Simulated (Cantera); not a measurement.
A freely propagating, adiabatic, planar premixed flame of C2H4 : O2 : N2 = 1 : 3 : 11.3 (molar parts), unburnt at 650 K and 0.266 atm; mixture-averaged transport, grid criteria slope 0.08 and curve 0.16, no radiation.

Computed with Cantera and GRI-Mech 3.0 (53 species, 325 reactions). GRI-Mech 3.0 was tuned for natural gas; its chemistry of ethylene as a main component is partial and can be far from experiment. Burning velocities carry a grid error of a few per cent, more on coarse grids.

Question: How do the results move with these cheaper or finer settings: unity-Lewis-number transport; multicomponent transport; multicomponent+Soret transport; grid criteria slope 0.5, curve 1; grid criteria slope 0.25, curve 0.5; grid criteria slope 0.03, curve 0.06?

Answer: 
```tsv
setting	laminar burning velocity	thermal thickness	peak x(OH)	peak x(C2H6)	grid points
as above	342 cm/s	0.822 mm	0.0129	0.000236	187
unity-Lewis-number transport	235 cm/s	0.866 mm	0.0128	5.98e-5	168
multicomponent transport	342 cm/s	0.831 mm	0.0129	0.000234	187
multicomponent+Soret transport	337 cm/s	0.822 mm	0.0129	0.000209	187
grid criteria slope 0.5, curve 1	370 cm/s	0.977 mm	0.0130	0.000175	55
grid criteria slope 0.25, curve 0.5	351 cm/s	0.871 mm	0.0130	0.000216	75
grid criteria slope 0.03, curve 0.06	339 cm/s	0.806 mm	0.0129	0.000247	403
```
The base run took roughly 26 core-seconds.
Unity Lewis numbers drop preferential diffusion, which matters most where H2 and H carry the flame; Soret adds thermal diffusion.
